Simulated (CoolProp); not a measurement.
A single-stage vapour-compression cycle with the fluid: evaporating at 299.15 K (dew point), condensing at 342.15 K (bubble point), superheat 5 K, subcooling 5 K, compressor efficiency 0.8, no pressure losses. The same conditions are run with several fluids, on thermodynamics alone (safety and materials aside).

The numbers come from the reference Helmholtz-energy equation of state of each fluid (CF3OCH3 (HFE-143m): Akasaka 2012; acetone: Lemmon 2006; cyclopentane: Gedanitz 2015; R1234ze(E): Thol 2016; R1234ze(Z): Akasaka 2019; R21: Platzer 1990) in CoolProp. The equations of Platzer and Polt are older, rougher fits.

```tsv
fluid	cooling COP	pressure ratio	discharge temperature (K)	refrigerating effect (kJ/kg)	volumetric capacity (kJ/m³)
CF3OCH3 (HFE-143m)	4.29	2.96	351.3	123	3370
acetone	5.07	4.82	371.9	457	345
cyclopentane	5.04	4.22	357.2	339	422
R1234ze(E)	4.32	3.07	349.1	115	3050
R1234ze(Z)	4.77	3.56	352.0	159	1420
R21	4.93	3.49	373.5	192	1550
```
